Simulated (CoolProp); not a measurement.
A single-stage vapour-compression cycle with isopentane: evaporating at 305.15 K (dew point), condensing at 351.15 K (bubble point), superheat 0 K, subcooling 2 K, compressor efficiency 0.65, no pressure losses. Each further row changes one setting.

Computed with CoolProp (reference Helmholtz-energy equation of state, Lemmon 2006). It is a short technical equation, of lower accuracy than the large ones.

| case | cooling COP | pressure ratio | discharge temperature (K) | refrigerating effect (kJ/kg) | volumetric capacity (kJ/m³) |
|---|---|---|---|---|---|
| as stated | 3.44 | 3.73 | 351.1 | 233 | 812 |
| evaporating temperature 310.15 K | 4.04 | 3.17 | 351.1 | 240 | 979 |
| condensing temperature 346.15 K | 4.00 | 3.29 | 346.2 | 245 | 857 |
| subcooling 7 K | 3.63 | 3.73 | 351.1 | 245 | 857 |
| superheat 10 K | 3.52 | 3.73 | 359.4 | 250 | 841 |
| compressor efficiency 0.55 | 2.91 | 3.73 | 355.1 | 233 | 812 |

The compression ends wet for: as stated; evaporating temperature 310.15 K; condensing temperature 346.15 K; subcooling 7 K.
